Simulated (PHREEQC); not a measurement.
PHREEQC input (ion-association model, phreeqc.dat):

```
SOLUTION 1
  temp 25
  units mol/kgw
  pH 7 charge
  P 0.14
  K 0.42
  Cl 0.095
  N(-3) 0.095
END
```

Output (species under 1e-10 mol/kgw left out):

```
Initial solution 1.

-----------------------------Solution composition------------------------------

	Elements           Molality       Moles

	Cl                9.500e-02   9.500e-02
	K                 4.200e-01   4.200e-01
	N(-3)             9.500e-02   9.500e-02
	P                 1.400e-01   1.400e-01

----------------------------Description of solution----------------------------

                                       pH  =  11.019      Charge balance
                                       pe  =   4.000
    Specific Conductance (µS/cm,  25°C)  = 33066
                        Density (g/cm³)  =   1.02314
                               Volume (L)  =   1.01143
                        Activity of water  =   0.987
                 Ionic strength (mol/kgw)  =   6.322e-01
                       Mass of water (kg)  =   1.000e+00
                 Total alkalinity (eq/kg)  =   2.800e-01
                       Temperature (°C)  =  25.00
                  Electrical balance (eq)  =  -2.358e-13
 Percent error, 100*(Cat-|An|)/(Cat+|An|)  =  -0.00
                               Iterations  =   9
                                  Total H  = 1.113958e+02
                                  Total O  = 5.606792e+01

----------------------------Distribution of species----------------------------

                                               Log       Log       Log    mole V
   Species          Molality    Activity  Molality  Activity     Gamma  cm³/mol

   OH-             1.702e-03   1.045e-03    -2.769    -2.981    -0.212     -2.70
   H2O             5.551e+01   9.874e-01     1.744    -0.005     0.000     18.07
Cl            9.500e-02
   Cl-             9.500e-02   6.030e-02    -1.022    -1.220    -0.197     18.77
K             4.200e-01
   K+              4.081e-01   2.561e-01    -0.389    -0.592    -0.202      9.64
   KHPO4-          1.189e-02   8.072e-03    -1.925    -2.093    -0.168     39.55
N(-3)         9.500e-02
   NH3             9.186e-02   1.063e-01    -1.037    -0.974     0.063     24.42
   NH4+            3.137e-03   1.783e-03    -2.503    -2.749    -0.245     18.43
P             1.400e-01
   HPO4-2          8.167e-02   1.617e-02    -1.088    -1.791    -0.703      9.59
   PO4-3           4.644e-02   7.620e-04    -1.333    -3.118    -1.785    -17.38
   KHPO4-          1.189e-02   8.072e-03    -1.925    -2.093    -0.168     39.55
   H2PO4-          3.668e-06   2.490e-06    -5.436    -5.604    -0.168     34.65

------------------------------Saturation indices-------------------------------

  Phase               SI** log IAP   log K(298 K,   1 atm)

  H2(g)           -30.09    -33.19   -3.10  H2
  H2O(g)           -1.51     -0.01    1.50  H2O
  NH3(g)           -2.77     -0.97    1.80  NH3
  O2(g)           -23.12    -26.01   -2.89  O2
  Sylvite          -2.71     -1.81    0.90  KCl

**For a gas, SI = log10(fugacity). Fugacity = pressure * phi / 1 atm.
  For ideal gases, phi = 1.
```

This is a speciation only: nothing precipitates in the calculation. Species that the database lacks are ignored. Rows of some solids may be left out of the saturation table. The pe isn't typed and stays at its default of 4, so the indices of metals, sulfur and redox gases mean little.
